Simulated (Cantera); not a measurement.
A closed system holds: 1 mol TEOS, 0.12 mol O3, a varied amount of N2, equilibrated at 89.0 Pa.

Cantera equilibrium calculation (NASA polynomials, part measured and part estimated; ideal gas, pure solids and liquids). Candidate condensed phases: C, C6H6, C7H8, C8H18, H2O, Si, SiC, SiO2, Si2N2O, Si3N4; 151 gas species. The feed counts by its element totals alone. N2 is the only nitrogen source here; it is nearly inert below about 1500 K, so the nitride shown seldom forms there in practice. Equilibrium is a limit: real reactors are often held back by kinetics, nucleation or transport.

Task: What condenses at these points (T in °C, n(N2) in mol): (927, 79); (527, 35); (1027, 57); (327, 130); (427, 41); (1127, 57); (727, 79)?

Result: 
| T (°C) | n(N2) in mol | condensed phases | Si condensed (%) |
|---|---|---|---|
| 927 | 79 | C + Si2N2O | 100.0 |
| 527 | 35 | C + SiO2 | 100.0 |
| 1027 | 57 | C + Si2N2O | 100.0 |
| 327 | 130 | C + SiO2 | 100.0 |
| 427 | 41 | C + SiO2 | 100.0 |
| 1127 | 57 | C + SiC | 99.5 |
| 727 | 79 | C + SiO2 + Si2N2O | 100.0 |
